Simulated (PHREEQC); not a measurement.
0.21 g of hydrous ferric oxide (600 m²/g; 0.2 weak and 0.005 strong sites per Fe, Dzombak-Morel constants, diffuse double layer) in 1 kg of water with 0.05 mol/kgw of an inert sodium salt, at 25 °C; the pH is set by adding NaOH or the inert anion's acid. Oxygen alone is held at its pressure in air (log pO2 = -0.68). No CO2 enters from the air. Nothing may precipitate in this run.

Base run: PHREEQC, ion-association model, wateq4f.dat. Each further column changes one thing. The table gives surface charge σ (C/m²).

```tsv
pH	base	background salt from 0.05 to 0.005 mol/kgw	oxide from 0.21 to 1.1 g/kgw	0.00013 mol/kgw NaAsO2 added
4	0.294	0.183	0.295	0.238
4.67	0.218	0.116	0.219	0.184
5.33	0.146	0.069	0.146	0.128
6.67	0.049	0.019	0.049	0.045
7.33	0.022	0.008	0.022	0.021
8	0.003	0.001	0.003	0.003
8.67	-0.015	-0.005	-0.015	-0.015
9.33	-0.039	-0.014	-0.039	-0.036
10.67	-0.126	-0.059	-0.126	-0.117
11.33	-0.196	-0.112	-0.196	-0.190
12	-0.281	-0.215	-0.282	-0.280
```
